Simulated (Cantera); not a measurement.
Input: 1 mol CHF3, 0.018 mol F2, 4 mol H2, 0.12 mol HCl, held at 1998.15 K and 1.33 mbar.

These are equilibrium values from Cantera (NASA tables, ideal gas, pure condensed phases), not measurements of a reactor. Candidate condensed phases: C, C6H6, C7H8, C8H18; 118 gas species. Rates play no part.

Base state: HF 0.487, H2 0.463, H 0.0299, HCl 0.0184, Cl 0.000884, C2H2 (acetylene) 0.000352, F 1.28e-5 (mole fractions); condensed: C(graphite).

**Question.** What changes in the equilibrium state with this change: pressure from 1.33 mbar to 2.40 mbar?

**Answer.** 
| species | before | after |
|---|---|---|
| HF | 0.487 | 0.489 |
| H2 | 0.463 | 0.469 |
| H | 0.0299 | 0.0224 |
| HCl | 0.0184 | 0.0187 |
| F | 1.28e-5 | 9.55e-6 |
| Cl | 0.000884 | 0.000665 |
| C2H2 (acetylene) | 0.000352 | 0.000356 |
| C(graphite), mol | 0.996 | 0.996 |

**Question.** What changes in the equilibrium state with this change: temperature from 1998.15 K to 3073.15 K?

**Answer.** 
```csv
species,before,after
H,0.0299,0.632
HF,0.487,0.219
F,1.28e-5,0.0708
H2,0.463,0.0138
C,2.19e-8,0.0248
C3,1.99e-8,0.0182
HCl,0.0184,0.000360
Cl,0.000884,0.0112
C2,1.68e-9,0.00566
CF,5.90e-8,0.00315
C5,<1e-9,4.53e-5
C4,<1e-9,2.50e-5
CH,2.96e-9,4.25e-5
"C(graphite), mol",0.996,0
```

**Question.** What changes in the equilibrium state with this change: H2 from 4 to 0.21 mol?

**Answer.** 
```tsv
species	before	after
HF	0.487	0.672
CF4	<1e-9	0.0933
CF2	1.96e-9	0.0918
H2	0.463	1.88e-8
F	1.28e-5	0.0879
H	0.0299	6.03e-6
HCl	0.0184	0.000218
Cl	0.000884	0.0521
CF3	<1e-9	0.00253
C2H2 (acetylene)	0.000352	<1e-9
ClF	<1e-9	2.08e-5
CClF3	<1e-9	1.07e-5
CF	5.90e-8	0.000404
C(graphite), mol	0.996	0.569
```
Gases not in the tables: C2F6 and larger saturated fluorocarbons.
